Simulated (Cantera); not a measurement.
A Cantera script and its output.

```python
import numpy as np
import cantera as ct

gas = ct.Solution("gri30.yaml")
gas.TPX = 1475, 470000, {'C2H4': 1, 'O2': 1.36, 'N2': 5.13}
reactor = ct.IdealGasConstPressureReactor(gas, energy="on", clone=False)
net = ct.ReactorNet([reactor])
net.rtol, net.atol = 1e-08, 1e-16
show = ['C2H4', 'O2', 'O', 'C2H2', 'C2H6', 'OH']
times = np.geomspace(2e-06, 5, 12)

steps = ct.SolutionArray(gas, extra=["t"])
rows = []
print(f"{'t/s':>10s}{'T/K':>9s}{'P/Pa':>11s}" + "".join(f"{s:>11s}" for s in show))
for t in times:
    while net.time < t:
        t_next = net.step()
        steps.append(gas.state, t=t_next)
    rows.append([np.interp(t, steps.t, y) for y in (steps.T, steps.P, *steps(*show).X.T)])
    print(f"{t:10.3e}{rows[-1][0]:9.1f}{rows[-1][1]:11.4g}" + "".join(f"{x:11.3e}" for x in rows[-1][2:]))
rate = np.gradient(steps.T, steps.t)
print("integrator steps:", len(steps.t))
if steps.T.max() > steps.T[0] + 200:
    print(f"time of steepest temperature rise: {steps.t[rate.argmax()]:.4e} s")
gas.TPX = 1475, 470000, {'C2H4': 1, 'O2': 1.36, 'N2': 5.13}
gas.equilibrate("HP")
print(f"equilibrium (HP): T = {gas.T:.1f} K  " + "  ".join(f"{s} {gas[s].X[0]:.3e}" for s in show))
```

Result:

```
       t/s      T/K       P/Pa       C2H4         O2          O       C2H2       C2H6         OH
 2.000e-06   1475.0    4.7e+05  1.335e-01  1.816e-01  6.773e-09  3.233e-06  9.052e-13  7.322e-09
 7.632e-06   1508.9    4.7e+05  1.243e-01  1.721e-01  1.274e-04  4.925e-04  6.114e-05  3.695e-04
 2.913e-05   2745.6    4.7e+05  5.198e-06  6.527e-06  3.277e-05  3.503e-03  5.006e-08  1.049e-03
 1.112e-04   2720.2    4.7e+05  1.646e-10  8.163e-06  4.728e-05  6.353e-07  8.996e-15  1.112e-03
 4.242e-04   2716.4    4.7e+05  1.023e-15  9.745e-06  5.612e-05  4.110e-12  3.926e-20  1.208e-03
 1.619e-03   2717.9    4.7e+05  9.079e-16  9.912e-06  5.689e-05  3.669e-12  3.230e-20  1.219e-03
 6.178e-03   2718.1    4.7e+05  9.008e-16  9.927e-06  5.695e-05  3.642e-12  3.189e-20  1.220e-03
 2.357e-02   2718.1    4.7e+05  9.008e-16  9.927e-06  5.695e-05  3.642e-12  3.188e-20  1.220e-03
 8.997e-02   2718.1    4.7e+05  9.008e-16  9.927e-06  5.695e-05  3.642e-12  3.188e-20  1.220e-03
 3.433e-01   2718.1    4.7e+05  9.008e-16  9.927e-06  5.695e-05  3.642e-12  3.188e-20  1.220e-03
 1.310e+00   2718.1    4.7e+05  9.008e-16  9.927e-06  5.695e-05  3.642e-12  3.188e-20  1.220e-03
 5.000e+00   2718.1    4.7e+05  9.008e-16  9.927e-06  5.695e-05  3.642e-12  3.188e-20  1.220e-03
integrator steps: 1565
time of steepest temperature rise: 9.1386e-06 s
equilibrium (HP): T = 2718.1 K  C2H4 9.817e-16  O2 9.927e-06  O 5.695e-05  C2H2 3.968e-12  C2H6 3.821e-20  OH 1.220e-03
```

Detailed kinetics in Cantera: GRI-Mech 3.0 (53 species, 325 reactions). GRI-Mech 3.0 was tuned for natural gas; its chemistry of ethylene as a main component is partial and can be far from experiment.
